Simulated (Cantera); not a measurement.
Feed: 1 mol C2H2, 1.1 mol O2, 21 mol N2, held at 452 °C and 0.100 bar.

These are equilibrium values from Cantera (NASA tables, ideal gas, pure condensed phases), not measurements of a reactor. Candidate condensed phases: C, C6H6, C7H8, C8H18, H2O; 136 gas species. Kinetics and transport are ignored.

Base state: N2 0.907, CO2 0.0349, H2 0.0324, CO 0.0155, H2O 0.00968, CH4 0.000539 (mole fractions); condensed: C(graphite).

Question: What changes in the equilibrium state with this change: N2 from 21 to 0.98 mol?

Answer: 
```tsv
species	before	after
N2	0.907	0.339
CO2	0.0349	0.286
H2	0.0324	0.171
CH4	0.000539	0.0149
H2O	0.00968	0.146
CO	0.0155	0.0444
NH3	3.81e-6	2.81e-5
C(graphite), mol	0.820	1.00
```
